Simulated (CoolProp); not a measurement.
A single-stage vapour-compression cycle with the fluid: evaporating at 268.15 K (dew point), condensing at 300.15 K (bubble point), superheat 8 K, subcooling 5 K, compressor efficiency 0.85, no pressure losses. The same conditions are run with several fluids, on thermodynamics alone (safety and materials aside).

Values from CoolProp's reference Helmholtz-energy equation of state of each fluid (R507A: Lemmon 2003; 1-butene: Lemmon 2005; chlorine: Thol 2021; R410A: Lemmon 2003; cis-2-butene: Lemmon 2005; R1234yf: Lemmon 2022). Blends and air are pseudo-pure fits.

```
fluid         cooling COP  pressure ratio  discharge temperature (K)  refrigerating effect (kJ/kg)  volumetric capacity (kJ/m³)
------------  -----------  --------------  -------------------------  ----------------------------  ---------------------------
R507A                6.04               …                      314.0                           136                            …
1-butene             6.55            2.96                      315.0                           343                          928
chlorine             6.29            2.63                      362.1                           247                         2510
R410A                6.04            2.58                          …                           193                         4770
cis-2-butene         6.59            3.18                      319.0                           375                          677
R1234yf              6.28            2.72                      308.8                           138                         1980
```

Question: Fill in the missing entries.

Answer: 
- R507A, pressure ratio: 2.54
- R507A, volumetric capacity (kJ/m³): 3550
- R410A, discharge temperature (K): 327.1
